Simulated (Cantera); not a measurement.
Standard-state values (1 bar) from the NASA 1993 polynomials, evaluated with Cantera. Values are per mole of reaction as written; species without (g) are pure solids or liquids, kept so even where they would boil at 1 bar.

CsOH ⇌ Cs(g) + OH(g)

| T (K) | ΔH° (kJ) | ΔS° (J/K) | ΔG° (kJ) | log10 K | condensed phases |
|---|---|---|---|---|---|
| 300 | (withheld) | (withheld) | (withheld) | (withheld) | CsOH(s) |
| 673 | 510.1 | 215.4 | 365.1 | -28.34 | CsOH(l) |
| 823 | 505.5 | 209.2 | 333.3 | -21.15 | CsOH(l) |
| 973 | 500.9 | 204.1 | 302.3 | -16.23 | CsOH(l) |
| 1123 | (withheld) | (withheld) | (withheld) | (withheld) | CsOH(l) |
| 1273 | (withheld) | (withheld) | (withheld) | (withheld) | CsOH(l) |
| 1423 | (withheld) | (withheld) | (withheld) | (withheld) | CsOH(l) |

Task: Some entries are withheld; supply them.

Result: 
- 300, ΔH° (kJ): 532.5
- 300, ΔS° (J/K): 260.5
- 300, ΔG° (kJ): 454.4
- 300, log10 K: -79.11
- 1123, ΔH° (kJ): 496.4
- 1123, ΔS° (J/K): 199.8
- 1123, ΔG° (kJ): 272.0
- 1123, log10 K: -12.65
- 1273, ΔH° (kJ): 492.0
- 1273, ΔS° (J/K): 196.1
- 1273, ΔG° (kJ): 242.4
- 1273, log10 K: -9.94
- 1423, ΔH° (kJ): 487.7
- 1423, ΔS° (J/K): 192.9
- 1423, ΔG° (kJ): 213.2
- 1423, log10 K: -7.83
